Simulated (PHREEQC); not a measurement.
Predominance of Mn at 25 °C: total Mn 9e-06 mol/kgw, in an inert sodium salt; pH is set by adding NaOH or an inert acid, and the ionic strength runs from 0.010 to 0.15 mol/kgw over the map. No CO2 enters from the air. The second axis is pe, inside the stability field of water, with full redox equilibrium. Only these solids could form: Pyrochroite, Pyrolusite, Manganite, Hausmannite, Bixbyite.  Each point names the form that holds most of the Mn.

Equilibrium calculation in PHREEQC: ion-association model, wateq4f.dat.

Question: Which form predominates at each of these points? (1) pH 1, pe 17 (Eh 1.01 V); (2) pH 13, pe -10 (Eh -0.59 V); (3) pH 10, pe 3 (Eh 0.18 V); (4) pH 9, pe 10 (Eh 0.59 V).

Answer: (1) Mn+2; (2) Pyrochroite (solid); (3) Hausmannite (solid); (4) Pyrolusite (solid).

Phases and species missing from the database can't appear, and slow reactions may keep a real system off this map.
